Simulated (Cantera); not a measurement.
A Cantera script and its output.

```python
import numpy as np
import cantera as ct

gas = ct.Solution("gri30.yaml")
gas.TPX = 1000, 101325, {'C2H4': 1, 'O2': 4.69, 'N2': 22}
reactor = ct.IdealGasReactor(gas, energy="on", clone=False)
net = ct.ReactorNet([reactor])
net.rtol, net.atol = 1e-08, 1e-16
show = ['C2H4', 'O2', 'CH2CO', 'HO2', 'C2H2', 'H', 'N2O']
times = np.geomspace(8e-06, 3, 14)

steps = ct.SolutionArray(gas, extra=["t"])
rows = []
print(f"{'t/s':>10s}{'T/K':>9s}{'P/Pa':>11s}" + "".join(f"{s:>11s}" for s in show))
for t in times:
    while net.time < t:
        t_next = net.step()
        steps.append(gas.state, t=t_next)
    rows.append([np.interp(t, steps.t, y) for y in (steps.T, steps.P, *steps(*show).X.T)])
    print(f"{t:10.3e}{rows[-1][0]:9.1f}{rows[-1][1]:11.4g}" + "".join(f"{x:11.3e}" for x in rows[-1][2:]))
rate = np.gradient(steps.T, steps.t)
print("integrator steps:", len(steps.t))
if steps.T.max() > steps.T[0] + 200:
    print(f"time of steepest temperature rise: {steps.t[rate.argmax()]:.4e} s")
gas.TPX = 1000, 101325, {'C2H4': 1, 'O2': 4.69, 'N2': 22}
gas.equilibrate("UV")
print(f"equilibrium (UV): T = {gas.T:.1f} K  " + "  ".join(f"{s} {gas[s].X[0]:.3e}" for s in show))
```

Result:

```
       t/s      T/K       P/Pa       C2H4         O2      CH2CO        HO2       C2H2          H        N2O
 8.000e-06   1000.0  1.013e+05  3.611e-02  1.694e-01  4.323e-17  2.870e-16  3.416e-12  4.080e-17  9.033e-20
 2.147e-05   1000.0  1.013e+05  3.611e-02  1.694e-01  1.949e-16  1.108e-15  9.169e-12  6.100e-17  2.424e-19
 5.763e-05   1000.0  1.013e+05  3.611e-02  1.694e-01  7.734e-16  3.988e-15  2.461e-11  7.698e-17  6.507e-19
 1.547e-04   1000.0  1.013e+05  3.611e-02  1.694e-01  2.619e-15  1.287e-14  6.605e-11  8.307e-17  1.747e-18
 4.151e-04   1000.0  1.013e+05  3.611e-02  1.694e-01  8.476e-15  4.048e-14  1.773e-10  9.521e-17  4.689e-18
 1.114e-03   1000.0  1.013e+05  3.611e-02  1.694e-01  2.997e-14  1.386e-13  4.758e-10  1.292e-16  1.260e-17
 2.990e-03   1000.0  1.013e+05  3.611e-02  1.694e-01  1.254e-13  5.595e-13  1.277e-09  2.088e-16  3.391e-17
 8.026e-03   1000.0  1.013e+05  3.611e-02  1.694e-01  5.915e-13  2.561e-12  3.427e-09  3.822e-16  9.225e-17
 2.154e-02   1000.0  1.013e+05  3.611e-02  1.694e-01  3.125e-12  1.324e-11  9.199e-09  8.997e-16  2.643e-16
 5.781e-02   1000.0  1.013e+05  3.611e-02  1.694e-01  3.095e-11  1.283e-10  2.469e-08  5.967e-15  1.062e-15
 1.552e-01   1000.0  1.013e+05  3.611e-02  1.694e-01  4.735e-09  1.935e-08  6.656e-08  9.164e-13  7.477e-14
 4.165e-01   2465.2  2.513e+05  3.010e-28  5.592e-02  1.502e-20  5.005e-06  1.734e-22  4.129e-04  9.798e-07
 1.118e+00   2465.2  2.513e+05  3.010e-28  5.592e-02  1.502e-20  5.005e-06  1.734e-22  4.129e-04  9.798e-07
 3.000e+00   2465.2  2.513e+05  3.010e-28  5.592e-02  1.502e-20  5.005e-06  1.734e-22  4.129e-04  9.798e-07
integrator steps: 2197
time of steepest temperature rise: 2.1546e-01 s
equilibrium (UV): T = 2465.2 K  C2H4 3.711e-28  O2 5.592e-02  CH2CO 1.946e-20  HO2 5.005e-06  C2H2 1.977e-22  H 4.129e-04  N2O 9.798e-07
```

Detailed kinetics in Cantera: GRI-Mech 3.0 (53 species, 325 reactions). GRI-Mech 3.0 was tuned for natural gas; its chemistry of ethylene as a main component is partial and can be far from experiment.
